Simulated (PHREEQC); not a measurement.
Dissolve 0.016 mol/kgw K2SiO3 at 20 °C. Closed to the air; pH follows from the charge balance.

Equilibrium calculation in PHREEQC: ion-association model, wateq4f.dat.

Problem. Give the saturation index SI = log(IAP/K) of Quartz (SiO2), Chalcedony (SiO2), SiO2(a) (SiO2), before anything precipitates. Which could form?

Solution. Quartz -0.20; Chalcedony -0.65; SiO2(a) -1.51. All of them are undersaturated. (pH 12.24.)

A positive SI says that a solid can form, not how fast.
